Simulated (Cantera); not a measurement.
Source: NASA polynomial tables (part measured, part estimated), evaluated in Cantera. Values are per mole of reaction as written; species without (g) are pure solids or liquids, kept so even where they would boil at 1 bar.

BF3(g) + N2(g) → BN + NF3(g)

| T (K) | ΔH° (kJ) | ΔS° (J/K) | ΔG° (kJ) | log10 K |
|---|---|---|---|---|
| 1225 | 763.4 | -158.2 | 957.2 | -40.81 |
| 1250 | … | … | … | … |
| 1275 | 764.2 | -157.5 | 965.1 | -39.54 |
| 1300 | … | … | … | … |
| 1325 | 765.1 | -156.9 | 972.9 | -38.36 |
| 1350 | 765.6 | -156.5 | 976.9 | -37.80 |
| 1375 | … | … | … | … |

Problem. Complete the blanks.

Solution. 
- 1250, ΔH° (kJ): 763.8
- 1250, ΔS° (J/K): -157.9
- 1250, ΔG° (kJ): 961.1
- 1250, log10 K: -40.16
- 1300, ΔH° (kJ): 764.7
- 1300, ΔS° (J/K): -157.2
- 1300, ΔG° (kJ): 969.0
- 1300, log10 K: -38.94
- 1375, ΔH° (kJ): 766.0
- 1375, ΔS° (J/K): -156.2
- 1375, ΔG° (kJ): 980.8
- 1375, log10 K: -37.26
